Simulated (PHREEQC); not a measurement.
A solution holds 0.03 mol Na2S, 0.028 mol HCl and 0.016 mol NaAsO2 per kg of water, at 20 °C. Closed to the air; pH follows from the charge balance.

Computed with PHREEQC (ion-association model, wateq4f.dat).

Task: The ionic strength comes out as 0.0789 mol/kgw. What activity coefficients do OH-, Na+, HAsO3-2, Cl-, AsS(OH)(HS)- get?

Result: OH- 0.78, Na+ 0.80, HAsO3-2 0.40, Cl- 0.78, AsS(OH)(HS)- 0.80.

No solid was allowed to form. With this much S-2 the pH rests on the database's HS-/S-2 constant; if that pK is higher, the solution is more alkaline. The database's pK near 12.9 for HS-/S-2 is now thought far too low, so its S-2 is overstated. The polysulfide entries of wateq4f.dat were taken out for this run.
